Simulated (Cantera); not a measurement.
Standard-state values (1 bar) from the NASA 1993 polynomials, evaluated with Cantera. Values are per mole of reaction as written; species without (g) are pure solids or liquids, kept so even where they would boil at 1 bar.

a) Zr + O2(g) → ZrO2(g)
b) C + O2(g) → CO2(g)
c) 2 Hg + O2(g) → 2 HgO

**Question.** Order these by ΔG° at 673 K, most negative first.

**Answer.** b (-395 kJ), a (-305 kJ), c (-38 kJ)
